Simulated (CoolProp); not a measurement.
CF3OCH3 (HFE-143m) along the isotherm 364.8 K: density (kg/m³) from the reference equation and from simpler models built on Tc = 377.9 K, pc = 3.645 MPa, ω = 0.289; each cubic takes its own stable root.

Values from CoolProp's reference Helmholtz-energy equation of state, Akasaka 2012.

| p (MPa) | phase | reference |
|---|---|---|
| 0.00576 | gas | 0.1901 |
| 0.00869 | gas | 0.2869 |
| 0.0131 | gas | 0.4327 |
| 0.0198 | gas | 0.6546 |
| 0.0299 | gas | 0.9896 |
| 0.045 | gas | 1.492 |
| 0.0679 | gas | 2.257 |
| 0.102 | gas | 3.405 |
| 0.155 | gas | 5.206 |
| 0.233 | gas | 7.901 |
| 0.352 | gas | 12.11 |
| 0.531 | gas | 18.70 |
| 0.801 | gas | 29.30 |
| 1.21 | gas | 47.17 |
| 1.82 | gas | 79.88 |

### Question
How far does each simpler model (van der Waals, Redlich-Kwong, Soave-Redlich-Kwong) lie from the reference over these 15 states: mean and median of the absolute difference, and the worst?

### Answer
- van der Waals: mean 1.2 %, median 0.3 %, worst -6.9 % at 364.8 K and 1.82 MPa
- Redlich-Kwong: mean 0.6 %, median 0.1 %, worst -3.4 % at 364.8 K and 1.82 MPa
- Soave-Redlich-Kwong: mean 0.4 %, median 0.1 %, worst -2.7 % at 364.8 K and 1.82 MPa
